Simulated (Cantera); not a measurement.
What does this Cantera script print?

```python
import numpy as np
import cantera as ct

gas_names = """
    C CCL CCL2 CCL3 CCL4 C2 C2CL2 C2CL4 C2CL6 C3 C4 C5 CL CL2 Si SiC SiC2 SiCL SiCL2 SiCL3 SiCL4 Si2
    Si2C Si3
""".split()
cond_names = """
    C(gr) Si(cr) Si(L) SiC(b)
""".split()


# ... load() reads the species with a 1 bar reference pressure and builds the phases ...
atoms = {
    'CCl4': {'C': 1, 'CL': 4},
    'Si': {'Si': 1},
}
top_T = {'C(gr)': 4500, 'SiC(b)': 3050}  # K; cautious upper limits of use, not melting points


# ... equilibrate(T, P, feed) seeds the gas with the atoms and calls Mixture.equilibrate('TP', solver="vcs", rtol=1e-11, max_steps=5000) ...
results = []
T = 3150  # K
P = 15000  # Pa
for m in [0.011, 0.014, 0.018, 0.023, 0.029, 0.037, 0.047, 0.06, 0.076, 0.097]:
    feed = {'CCl4': 1, 'Si': m}  # mol
    mix = equilibrate(T, P, feed)
    results.append((T, P, feed, dict(zip(mix.species_names, mix.species_moles))))

top = {s: max(r[3][s] / sum(r[3][g] for g in gas_names) for r in results) for s in gas_names}
cols = sorted((s for s in top if top[s] > 0.0001), key=lambda s: -top[s])[:8]
seen = [c for c in cond_names if any(r[3].get(c, 0) > 1e-12 for r in results)]
print("log10 of partial pressures in bar; condensed amounts in mol")
print(f"{'n(Si)':>10s}" + "".join(f"{s[:9]:>10s}" for s in cols + seen))
for T, P, feed, n in results:
    ng = sum(n[g] for g in gas_names)
    print(f"{feed['Si']:10.4g}" + "".join(f"{np.log10(max(n[s] / ng * P / 1e5, 1e-99)):10.3f}" for s in cols)
          + "".join(f"{n.get(c, 0):10.4g}" for c in seen))
```

Result:

```
log10 of partial pressures in bar; condensed amounts in mol
     n(Si)        CL     SiCL2        C3      SiC2        Si      SiCL         C        C2     C(gr)
     0.011    -0.831    -3.659    -2.846    -4.147    -4.192    -4.308    -3.705    -3.826    0.8602
     0.014    -0.831    -3.554    -2.846    -4.042    -4.087    -4.203    -3.705    -3.826    0.8592
     0.018    -0.832    -3.445    -2.846    -3.932    -3.977    -4.094    -3.705    -3.826    0.8578
     0.023    -0.832    -3.339    -2.846    -3.825    -3.870    -3.987    -3.705    -3.826     0.856
     0.029    -0.833    -3.239    -2.846    -3.723    -3.768    -3.886    -3.705    -3.826     0.854
     0.037    -0.834    -3.134    -2.846    -3.616    -3.661    -3.780    -3.705    -3.826    0.8512
     0.047    -0.835    -3.031    -2.846    -3.511    -3.556    -3.675    -3.705    -3.826    0.8477
      0.06    -0.836    -2.925    -2.846    -3.403    -3.448    -3.569    -3.705    -3.826    0.8431
     0.076    -0.838    -2.824    -2.846    -3.298    -3.343    -3.466    -3.705    -3.826    0.8374
     0.097    -0.840    -2.719    -2.846    -3.189    -3.234    -3.359    -3.705    -3.826    0.8298
```

These are equilibrium values from Cantera (NASA tables, ideal gas, pure condensed phases), not measurements of a reactor. The tables' values for SiCl, SiCl3, CCl are old estimates; treat these amounts as uncertain.
